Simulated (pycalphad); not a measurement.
CALPHAD calculation (pycalphad, COST 507 light-alloy database (1999)), 1 atm. No gas phase is included, though pure Mg would boil below 1377 °C. The database dates from 1999; later assessments differ in places, in temperatures and in the compounds included. The system is extrapolated from its subsystems; higher-order compounds may be missing. Diffusion is slow at the low end, where real alloys seldom reach equilibrium.

Task: How does the equilibrium phase assembly of Mg-1.3Al-7.85Cu-8.49Si (at.%) change on cooling from 1377 °C to 97 °C?

Result: 
```csv
T (°C),phases above,phases below
800.1,liquid,liquid + MG2SI
547.6,liquid + MG2SI,hcp + liquid + MG2SI
498.9,hcp + liquid + MG2SI,hcp + LAVES_C15 + liquid + MG2SI
473.8,hcp + LAVES_C15 + liquid + MG2SI,CUMG2 + hcp + LAVES_C15 + MG2SI
```
Changes were sought between steps of 40 K, so a narrower field can be missed.

Database names, with the compositions (at.%) that they take in these runs: MG2SI: Mg 67 Si 33; LAVES_C15: Cu 45-47 Mg 33 Al 19-22; CUMG2: Mg 67 Cu 33.
